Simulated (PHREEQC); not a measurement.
A solution holds 0.015 mol/kgw KCl, 0.27 mol/kgw MgSO4 and 4.2e-05 mol/kgw LiCl, at 20 °C. Closed to the air; pH follows from the charge balance.

Computed with PHREEQC (ion-association model, wateq4f.dat).

Each row changes one thing in this solution. Precipitation was switched off in this run.

```csv
case,ionic strength (mol/kgw),MgSO4 (mol/kgw),Mg+2 (mol/kgw),SO4-2 (mol/kgw),Li+ (mol/kgw),LiSO4- (mol/kgw),SI of Epsomite (MgSO4:7H2O),SI of Brucite (Mg(OH)2)
as made,0.476,0.154,0.116,0.114,3.79e-5,4.15e-6,-0.92,-5.08
temperature from 20 to 55 °C,0.342,0.187,0.0830,0.0806,3.89e-5,3.14e-6,-1.44,-4.01
MgSO4 from 0.27 to 0.135 mol/kgw,0.275,0.0692,0.0658,0.0644,3.90e-5,2.96e-6,-1.28,-5.20
temperature from 20 to 15 °C,0.501,0.148,0.122,0.120,3.77e-5,4.31e-6,-0.84,-5.24
LiCl replaced by Li2SO4 at the same molality,0.476,0.154,0.116,0.114,7.57e-5,8.29e-6,-0.92,-5.08
diluted 2-fold with water,0.266,0.0699,0.0651,0.0644,1.95e-5,1.49e-6,-1.28,-5.20
LiCl from 4.2e-05 to 8.4e-06 mol/kgw,0.476,0.154,0.116,0.114,7.57e-6,8.29e-7,-0.92,-5.08
diluted 100-fold with water,0.00905,0.000476,0.00222,0.00222,4.17e-7,2.76e-9,-3.46,-5.96
KCl left out,0.458,0.156,0.114,0.114,3.78e-5,4.21e-6,-0.92,-5.07
```

Away from 25 °C the constants follow the database's enthalpies or fits; those with neither stay at their 25 °C values.
